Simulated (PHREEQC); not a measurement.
# Brine: an equilibrium model

Solution (25 °C): 0.2 mol Na2SO4 and 0.075 mol KBr per kg of water. Closed to the air; pH follows from the charge balance.

Model: Pitzer model, pitzer.dat, run in PHREEQC.

Question: Give the saturation index SI = log(IAP/K) of Mirabilite (Na2SO4:10H2O), Glaserite (NaK3(SO4)2), Thenardite (Na2SO4), before anything precipitates. Which could form?

Answer: Mirabilite -1.65; Glaserite -4.13; Thenardite -2.55. All of them are undersaturated.

A positive SI says that a solid can form, not how fast.
